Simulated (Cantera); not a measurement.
Standard-state values (1 bar) from the NASA 1993 polynomials, evaluated with Cantera. Values are per mole of reaction as written; species without (g) are pure solids or liquids, kept so even where they would boil at 1 bar.

2 N(g) + Al2O(g) → N2O(g) + 2 Al

```csv
T (K),ΔH° (kJ),ΔS° (J/K),ΔG° (kJ),log10 K
300,(withheld),(withheld),(withheld),(withheld)
473,-719.1,-283.8,-584.8,64.58
573,-718.9,-283.4,-556.5,50.73
673,-718.3,-282.6,-528.2,40.99
773,-717.4,-281.3,-500.0,33.79
873,(withheld),(withheld),(withheld),(withheld)
```

Q: Fill in the missing entries.

A: 
- 300, ΔH° (kJ): -718.6
- 300, ΔS° (J/K): -282.4
- 300, ΔG° (kJ): -633.9
- 300, log10 K: 110.36
- 873, ΔH° (kJ): -716.0
- 873, ΔS° (J/K): -279.5
- 873, ΔG° (kJ): -471.9
- 873, log10 K: 28.24
